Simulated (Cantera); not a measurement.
Cantera with NASA thermochemical tables; ideal gases at 1 bar, condensed phases pure. Values are per mole of reaction as written; species without (g) are pure solids or liquids, kept so even where they would boil at 1 bar. NbO: taken at fixed stoichiometry.

Between 300 and 2523 K, where is each reaction favourable under standard conditions?
- Nb₂O₅ ⇌ 5 O(g) + 2 Nb
- Nb + O(g) ⇌ NbO


- Nb₂O₅ ⇌ 5 O(g) + 2 Nb: ΔG° is 2923 kJ at 300 K and 1331 kJ at 2523 K; it stays positive (K < 1). ΔH° is 2977 kJ and ΔS° 652 J/K at 2523 K.
- Nb + O(g) ⇌ NbO: ΔG° is -623 kJ at 300 K and -299 kJ at 2523 K; it stays negative (K > 1). ΔH° is -576 kJ and ΔS° -110 J/K at 2523 K.
